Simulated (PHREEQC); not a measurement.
Solution A (0.016 mol/kgw CdSO4, 0.00067 mol/kgw NaCl and 0.0034 mol/kgw NiCl2) is mixed with solution B (0.12 mol/kgw HI and 0.17 mol/kgw KCl) at 25 °C; shares are by mass of water, 1 kg in all. O2 is buffered at 0.21 atm. No CO2 enters from the air. Solids allowed: Cd(OH)2, CdOHCl, Ni(OH)2, Ni4(OH)6SO4, Halite, Mirabilite, Morenosite. Others were left out.

The numbers come from PHREEQC with the ion-association model, wateq4f.dat.

```json
[
 {"share of solution B": "0", "pH": "6.05", "Ni+2 (mol/kgw)": "0.00243", "SO4-2 (mol/kgw)": "0.00911", "Cd+2 (mol/kgw)": "0.00852", "HSO4- (mol/kgw)": "4.52e-7", "CdSO4 (mol/kgw)": "0.00492", "NiSO4 (mol/kgw)": "0.000950"},
 {"share of solution B": "0.1", "pH": "2.12", "Ni+2 (mol/kgw)": "0.00236", "SO4-2 (mol/kgw)": "0.00784", "Cd+2 (mol/kgw)": "?", "HSO4- (mol/kgw)": "0.00308", "CdSO4 (mol/kgw)": "0.00206", "NiSO4 (mol/kgw)": "0.000653"},
 {"share of solution B": "0.2", "pH": "1.80", "Ni+2 (mol/kgw)": "0.00223", "SO4-2 (mol/kgw)": "0.00610", "Cd+2 (mol/kgw)": "0.00315", "HSO4- (mol/kgw)": "0.00477", "CdSO4 (mol/kgw)": "0.000847", "NiSO4 (mol/kgw)": "?"},
 {"share of solution B": "0.3", "pH": "1.60", "Ni+2 (mol/kgw)": "0.00203", "SO4-2 (mol/kgw)": "0.00462", "Cd+2 (mol/kgw)": "0.00205", "HSO4- (mol/kgw)": "0.00536", "CdSO4 (mol/kgw)": "0.000358", "NiSO4 (mol/kgw)": "0.000240"},
 {"share of solution B": "0.4", "pH": "1.46", "Ni+2 (mol/kgw)": "0.00178", "SO4-2 (mol/kgw)": "0.00347", "Cd+2 (mol/kgw)": "0.00136", "HSO4- (mol/kgw)": "0.00528", "CdSO4 (mol/kgw)": "0.000157", "NiSO4 (mol/kgw)": "0.000139"},
 {"share of solution B": "0.5", "pH": "1.35", "Ni+2 (mol/kgw)": "0.00150", "SO4-2 (mol/kgw)": "0.00258", "Cd+2 (mol/kgw)": "?", "HSO4- (mol/kgw)": "0.00480", "CdSO4 (mol/kgw)": "6.92e-5", "NiSO4 (mol/kgw)": "7.72e-5"},
 {"share of solution B": "0.6", "pH": "1.26", "Ni+2 (mol/kgw)": "0.00121", "SO4-2 (mol/kgw)": "0.00187", "Cd+2 (mol/kgw)": "0.000599", "HSO4- (mol/kgw)": "0.00407", "CdSO4 (mol/kgw)": "2.98e-5", "NiSO4 (mol/kgw)": "4.06e-5"},
 {"share of solution B": "0.7", "pH": "1.19", "Ni+2 (mol/kgw)": "0.000904", "SO4-2 (mol/kgw)": "0.00128", "Cd+2 (mol/kgw)": "0.000376", "HSO4- (mol/kgw)": "0.00319", "CdSO4 (mol/kgw)": "1.18e-5", "NiSO4 (mol/kgw)": "1.92e-5"},
 {"share of solution B": "0.8", "pH": "1.13", "Ni+2 (mol/kgw)": "0.000600", "SO4-2 (mol/kgw)": "0.000793", "Cd+2 (mol/kgw)": "0.000213", "HSO4- (mol/kgw)": "0.00220", "CdSO4 (mol/kgw)": "3.83e-6", "NiSO4 (mol/kgw)": "7.28e-6"},
 {"share of solution B": "0.9", "pH": "1.08", "Ni+2 (mol/kgw)": "0.000298", "SO4-2 (mol/kgw)": "0.000370", "Cd+2 (mol/kgw)": "9.16e-5", "HSO4- (mol/kgw)": "0.00113", "CdSO4 (mol/kgw)": "7.18e-7", "NiSO4 (mol/kgw)": "1.58e-6"},
 {"share of solution B": "1", "pH": "1.03", "Ni+2 (mol/kgw)": "0", "SO4-2 (mol/kgw)": "0", "Cd+2 (mol/kgw)": "0", "HSO4- (mol/kgw)": "0", "CdSO4 (mol/kgw)": "0", "NiSO4 (mol/kgw)": "0"}
]
```

Task: Some entries are withheld; supply them.

Result: 
- 0.1, Cd+2 (mol/kgw): 0.00504
- 0.2, NiSO4 (mol/kgw): 0.000406
- 0.5, Cd+2 (mol/kgw): 0.000911
